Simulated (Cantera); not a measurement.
Input: 1 mol C, 0.27 mol H₂O, 9.6 mol H₂, at 2175 K and 0.133 bar.

Method: chemical equilibrium by Gibbs-energy minimisation in Cantera with the NASA 1993 tables (ideal gas, pure condensed phases). Candidate condensed phases: C, C₆H₆, C₇H₈, C₈H₁₈, H₂O; 110 gas species. Kinetics and transport are ignored.

Base state: H₂ 0.958, CO 0.0265, H 0.0131, C₂H₂ (acetylene) 0.00214, CH₄ 3.40e-5 (mole fractions); condensed: C(graphite).

Problem. What changes in the equilibrium state with this change: C replaced by acetone?

Solution. 
```
species            before    after
----------------  -------  -------
H₂                  0.958    0.896
CO                 0.0265   0.0893
H                  0.0131   0.0127
CH₄               3.40e-5  2.97e-5
C₂H₂ (acetylene)  0.00214  0.00200
C(graphite), mol    0.686     1.67
```
The feed counts by its element totals alone.
